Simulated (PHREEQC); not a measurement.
Part of a PHREEQC output (ion-association model, phreeqc.dat) (species under 1e-09 mol/kgw left out):

```
Initial solution 1.

-----------------------------Solution composition------------------------------

	Elements           Molality       Moles

	Cl                1.470e-02   1.470e-02
	F                 2.000e-03   2.000e-03
	Fe(3)             4.900e-03   4.900e-03
	Na                3.600e-02   3.600e-02
	S(6)              1.700e-02   1.700e-02

----------------------------Description of solution----------------------------

                                       pH  =   3.223      Charge balance
                                       pe  =   4.000
    Specific Conductance (µS/cm,  25°C)  = 4293
                        Density (g/cm³)  =   0.99989
                               Volume (L)  =   1.00343
                        Activity of water  =   0.999
                 Ionic strength (mol/kgw)  =   5.833e-02
                       Mass of water (kg)  =   1.000e+00
                 Total alkalinity (eq/kg)  =  -9.800e-03
                       Temperature (°C)  =  25.00
                  Electrical balance (eq)  =   1.425e-14
 Percent error, 100*(Cat-|An|)/(Cat+|An|)  =   0.00
                               Iterations  =  12
                                  Total H  = 1.110147e+02
                                  Total O  = 5.557536e+01

----------------------------Distribution of species----------------------------

                                               Log       Log       Log    mole V
   Species          Molality    Activity  Molality  Activity     Gamma  cm³/mol

   H+              7.069e-04   5.991e-04    -3.151    -3.223    -0.072      0.00
   H2O             5.551e+01   9.988e-01     1.744    -0.001     0.000     18.07
Cl            1.470e-02
   Cl-             1.468e-02   1.180e-02    -1.833    -1.928    -0.095     18.27
   FeCl+2          2.036e-05   9.036e-06    -4.691    -5.044    -0.353     (0)
   FeCl2+          5.837e-07   4.764e-07    -6.234    -6.322    -0.088     (0)
F             2.000e-03
   FeF+2           1.229e-03   5.456e-04    -2.910    -3.263    -0.353     (0)
   FeF2+           3.614e-04   2.950e-04    -3.442    -3.530    -0.088     (0)
   F-              1.696e-05   1.358e-05    -4.771    -4.867    -0.096     -1.12
   HF              1.204e-05   1.220e-05    -4.919    -4.914     0.006     12.50
   FeF3            6.264e-06   6.349e-06    -5.203    -5.197     0.006     (0)
   NaF             2.202e-07   2.232e-07    -6.657    -6.651     0.006      7.26
Fe(3)         4.900e-03
   FeSO4+          1.969e-03   1.607e-03    -2.706    -2.794    -0.088     (0)
   FeF+2           1.229e-03   5.456e-04    -2.910    -3.263    -0.353     (0)
   FeOH+2          6.148e-04   2.729e-04    -3.211    -3.564    -0.353     (0)
   FeF2+           3.614e-04   2.950e-04    -3.442    -3.530    -0.088     (0)
   Fe(SO4)2-       2.504e-04   2.034e-04    -3.601    -3.692    -0.090     (0)
   Fe(OH)2+        1.837e-04   1.506e-04    -3.736    -3.822    -0.086     (0)
   Fe+3            1.124e-04   2.535e-05    -3.949    -4.596    -0.647     (0)
   Fe2(OH)2+4      5.578e-05   2.004e-06    -4.253    -5.698    -1.445     (0)
   FeCl+2          2.036e-05   9.036e-06    -4.691    -5.044    -0.353     (0)
   Fe3(OH)4+5      1.140e-05   6.307e-08    -4.943    -7.200    -2.257     (0)
   FeF3            6.264e-06   6.349e-06    -5.203    -5.197     0.006     (0)
   FeHSO4+2        5.923e-06   2.578e-06    -5.227    -5.589    -0.361     (0)
   FeCl2+          5.837e-07   4.764e-07    -6.234    -6.322    -0.088     (0)
   Fe(OH)3         3.192e-08   3.236e-08    -7.496    -7.490     0.006     (0)
Na            3.600e-02
   Na+             3.499e-02   2.855e-02    -1.456    -1.544    -0.088     -1.19
   NaSO4-          1.009e-03   8.276e-04    -2.996    -3.082    -0.086     15.61
   NaF             2.202e-07   2.232e-07    -6.657    -6.651     0.006      7.26
S(6)          1.700e-02
   SO4-2           1.310e-02   5.783e-03    -1.883    -2.238    -0.355     15.30
   FeSO4+          1.969e-03   1.607e-03    -2.706    -2.794    -0.088     (0)
   NaSO4-          1.009e-03   8.276e-04    -2.996    -3.082    -0.086     15.61
   HSO4-           4.147e-04   3.368e-04    -3.382    -3.473    -0.090     40.47
   Fe(SO4)2-       2.504e-04   2.034e-04    -3.601    -3.692    -0.090     (0)
   FeHSO4+2        5.923e-06   2.578e-06    -5.227    -5.589    -0.361     (0)

------------------------------Saturation indices-------------------------------

  Phase               SI** log IAP   log K(298 K,   1 atm)

  Fe(OH)3(a)        0.18      5.07    4.89  Fe(OH)3
  Goethite          6.07      5.07   -1.00  FeOOH
  H2(g)           -14.49    -17.60   -3.10  H2
  H2O(g)           -1.50     -0.00    1.50  H2O
  Halite           -5.04     -3.47    1.57  NaCl
  Hematite         14.15     10.14   -4.01  Fe2O3
  O2(g)           -54.30    -57.19   -2.89  O2

**For a gas, SI = log10(fugacity). Fugacity = pressure * phi / 1 atm.
  For ideal gases, phi = 1.
```

**Question.** What share of the Fe does its main species hold, and what mean charge does dissolved Fe carry?

**Answer.** FeSO4+ holds 40 % of the Fe; over all its species the charge per Fe is 1.35.

Precipitation was switched off in this run. Examples of supersaturated solids here: Fe(OH)3(a), Hematite (slow to form). Others may be too. Fluoro complexes past AlF4- and FeF3 are missing from the database. Rows of some solids may be left out of the saturation table. The pe isn't typed and stays at its default of 4, so the indices of metals, sulfur and redox gases mean little. The printed conductance leaves out ions that have no diffusion coefficient in the database.
